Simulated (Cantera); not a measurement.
Charge: 1 mol Fe2O3, 0.15 mol SO3, a varied amount of N2, held at 1.50 bar.

Method: chemical equilibrium by Gibbs-energy minimisation in Cantera with the NASA 1993 tables (ideal gas, pure condensed phases). Candidate condensed phases: Fe, FeO, FeS, FeSO4, FeS2, Fe2O3, Fe2(SO4)3, Fe3O4, S; 19 gas species. Mutual solubility and eutectic melting of coexisting phases are not modelled. Equilibrium is a limit: real reactors are often held back by kinetics, nucleation or transport.

Stable condensed phases, one row left out:

```
T in K \ n(N2) in mol
         1.3 1.6 1.9 2.4   3 3.7 4.6 5.7
   1823    A   A   A   A   A   A   A   A
   1723    A   A   A   A   A   A   A   A
   1623    B   B   B   B   B   A   A   A
   1523    C   C   C   C   C   C   C   C
   1423    C   C   C   C   C   C   C   C
   1323    C   C   C   C   C   C   C   C
   1223    C   C   C   C   C   C   C   C
   1123    C   C   C   C   C   C   C   C
   1023    C   C   C   C   C   C   C   C
    823    D   D   D   D   D   D   D   D
    723    D   D   D   D   D   D   D   D
```

A: Fe3O4; B: Fe2O3 + Fe3O4; C: Fe2O3; D: Fe2O3 + Fe2(SO4)3.

Task: Give the row for 923 K.

Result: 1.3: Fe2O3 + Fe2(SO4)3; 1.6: Fe2O3 + Fe2(SO4)3; 1.9: Fe2O3; 2.4: Fe2O3; 3: Fe2O3; 3.7: Fe2O3; 4.6: Fe2O3; 5.7: Fe2O3.
